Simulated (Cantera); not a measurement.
What does this Cantera script print?

```python
import numpy as np
import cantera as ct

gas = ct.Solution("gri30.yaml")
gas.TPX = 400, 100000, {'C2H6': 1, 'O2': 5.15, 'N2': 19.4, 'H2O': 6.3}
inlet = ct.Reservoir(gas, clone=True)
gas.equilibrate("HP")  # start burning
reactor = ct.IdealGasConstPressureReactor(gas, energy="on", clone=False)
exhaust = ct.Reservoir(gas, clone=True)
tau = [0.03, 0.013, 0.006, 0.0026, 0.0012, 0.00052, 0.00023, 0.0001, 4.5e-05][0]
for a, b in ((inlet, reactor), (reactor, exhaust)):
    ct.MassFlowController(a, b, mdot=lambda t: reactor.mass / tau)
net = ct.ReactorNet([reactor])
show = ['C2H6', 'O2', 'H2O', 'HCN', 'C2H', 'CH2O', 'H2O2']

rows = []
print(f"{'tau/s':>10s}{'T/K':>9s}" + "".join(f"{s:>11s}" for s in show))
for tau in [0.03, 0.013, 0.006, 0.0026, 0.0012, 0.00052, 0.00023, 0.0001, 4.5e-05]:
    net.initial_time = 0.0
    net.advance(30 * tau)
    before = gas.X
    net.advance(40 * tau)
    drift = np.max(np.abs(gas.X - before) / (gas.X + 1e-9))
    rows.append([gas.T, *gas[show].X, drift])
    print(f"{tau:10.3e}{gas.T:9.1f}" + "".join(f"{x:11.3e}" for x in gas[show].X))
```

Result:

```
     tau/s      T/K       C2H6         O2        H2O        HCN        C2H       CH2O       H2O2
 3.000e-02   1596.5  5.512e-06  5.129e-02  2.861e-01  4.314e-09  3.969e-09  1.317e-06  3.613e-07
 1.300e-02   1587.8  9.833e-06  5.164e-02  2.854e-01  7.312e-09  5.947e-09  2.756e-06  5.138e-07
 6.000e-03   1575.1  1.716e-05  5.224e-02  2.845e-01  1.330e-08  8.005e-09  5.724e-06  7.013e-07
 2.600e-03   1553.0  3.298e-05  5.346e-02  2.831e-01  2.772e-08  9.936e-09  1.314e-05  9.718e-07
 1.200e-03   1517.5  6.782e-05  5.577e-02  2.813e-01  5.425e-08  1.069e-08  3.023e-05  1.316e-06
 5.200e-04    400.0  3.140e-02  1.617e-01  1.978e-01  6.932e-23  9.347e-52  5.374e-19  1.803e-19
 2.300e-04    400.0  3.140e-02  1.617e-01  1.978e-01  3.784e-25 -4.620e-59  2.934e-21  9.844e-22
 1.000e-04    400.0  3.140e-02  1.617e-01  1.978e-01  2.390e-26 -4.799e-60  1.853e-22  6.218e-23
 4.500e-05    400.0  3.140e-02  1.617e-01  1.978e-01  1.510e-27  2.473e-64  1.171e-23  3.928e-24
```

Detailed kinetics in Cantera: GRI-Mech 3.0 (53 species, 325 reactions).
